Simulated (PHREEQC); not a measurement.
A solution holds 0.49 mol NaHS and 6e-05 mol NaAsO2 per kg of water, at 25 °C. Closed to the air; pH follows from the charge balance.

All values are PHREEQC results (ion-association model, wateq4f.dat), not measurements.

This is a speciation only: nothing precipitates in the calculation.

Problem. What pH does the model give?

Solution. pH 9.59.

Complexes and solids missing from the database can't appear. The polysulfide entries of wateq4f.dat were taken out for this run.
